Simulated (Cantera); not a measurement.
A Cantera script and what it prints.

```python
import numpy as np
import cantera as ct

gas_names = [...]  # 151 gases of nasa_gas.yaml made of C, H, N, O, Si
cond_names = """
    C(gr) C6H6(L) C7H8(L) C8H18(L),n-octa H2O(s) H2O(L) Si(cr) Si(L) SiC(b) SiO2(Lqz) SiO2(hqz) SiO2(L)
    Si2N2O(s) Si3N4(a)
""".split()


# ... load() reads the species with a 1 bar reference pressure and builds the phases ...
atoms = {
    'Si': {'Si': 1},
    'NH3': {'N': 1, 'H': 3},
    'CO': {'C': 1, 'O': 1},
}
top_T = {'C(gr)': 4500, 'SiC(b)': 3050, 'Si2N2O(s)': 2100, 'Si3N4(a)': 2400}  # K; cautious upper limits of use, not melting points


# ... equilibrate(T, P, feed) seeds the gas with the atoms and calls Mixture.equilibrate('TP', solver="vcs", rtol=1e-11, max_steps=5000) ...
results = []
T = 873  # K
P = 55  # Pa
for m in [0.94, 1.4, 2, 2.9, 4.3, 6.3, 9.2, 13, 20, 29, 42]:
    feed = {'Si': 1, 'NH3': 1.7, 'CO': m}  # mol
    mix = equilibrate(T, P, feed)
    results.append((T, P, feed, dict(zip(mix.species_names, mix.species_moles))))

top = {s: max(r[3][s] / sum(r[3][g] for g in gas_names) for r in results) for s in gas_names}
cols = sorted((s for s in top if top[s] > 0.001), key=lambda s: -top[s])[:5]
seen = [c for c in cond_names if any(r[3].get(c, 0) > 1e-12 for r in results)]
print("log10 of partial pressures in bar; condensed amounts in mol")
print(f"{'n(CO)':>10s}" + "".join(f"{s[:9]:>10s}" for s in cols + seen))
for T, P, feed, n in results:
    ng = sum(n[g] for g in gas_names)
    print(f"{feed['CO']:10.4g}" + "".join(f"{np.log10(max(n[s] / ng * P / 1e5, 1e-99)):10.3f}" for s in cols)
          + "".join(f"{n.get(c, 0):10.4g}" for c in seen))
```

Result:

```
log10 of partial pressures in bar; condensed amounts in mol
     n(CO)        CO        H2        N2       CO2     C(gr) SiO2(hqz) Si2N2O(s)
      0.94    -6.126    -3.337    -4.049   -11.197    0.9353    0.2906    0.3547
       1.4    -6.094    -3.359    -3.953   -11.133     1.395    0.5969    0.2016
         2    -6.064    -3.385    -3.863   -11.073     1.994    0.9964  0.001783
       2.9    -3.940    -3.487    -3.963    -6.826     2.002         1         0
       4.3    -3.656    -3.609    -4.085    -6.256     2.008         1         0
       6.3    -3.515    -3.739    -4.216    -5.975     2.018         1         0
       9.2    -3.430    -3.878    -4.354    -5.805     2.034         1         0
        13    -3.379    -4.011    -4.487    -5.703     2.056         1         0
        20    -3.337    -4.182    -4.659    -5.620     2.098         1         0
        29    -3.314    -4.335    -4.811    -5.573     2.152         1         0
        42    -3.298    -4.489    -4.965    -5.540     2.232         1         0
```

Equilibrium computed with Cantera from the NASA thermochemical tables; the gas is ideal and each condensed phase is pure.
